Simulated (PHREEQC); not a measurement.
Solution (20 °C): 0.0088 mol MnCl2, 0.26 mol CdSO4 and 3.2e-06 mol Ca(HCO3)2 per kg of water. Closed to the air; pH follows from the charge balance.

Model: ion-association model, wateq4f.dat, run in PHREEQC.

Question: Give the saturation index SI = log(IAP/K) of Rhodochrosite (MnCO3), Cd(OH)2 (Cd(OH)2), Gypsum (CaSO4:2H2O), Otavite (CdCO3), CdOHCl (CdOHCl), before anything precipitates. Which could form?

Answer: Rhodochrosite -2.16; Cd(OH)2 -3.44; Gypsum -3.58; Otavite +0.11; CdOHCl -1.76. Supersaturated: Otavite. (pH 5.88.)
